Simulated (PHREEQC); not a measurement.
Solution A (0.009 mol KH2PO4 and 0.14 mol H2SO4 per kg of water) is mixed with solution B (0.017 mol/kgw H3PO4, 0.033 mol/kgw NaOH and 2.1e-07 mol/kgw H4SiO4) at 25 °C; shares are by mass of water, 1 kg in all. O2 is buffered at 0.21 atm. No CO2 enters from the air. No solid was allowed to form.

The series has 11 steps of share of solution B, from 0 to 1.

Equilibrium calculation in PHREEQC: ion-association model, phreeqc.dat.

Between which two steps does the pH jump most, and from what to what?

Between share of solution B = 0.9 and 1: from 2.35 to 8.15.
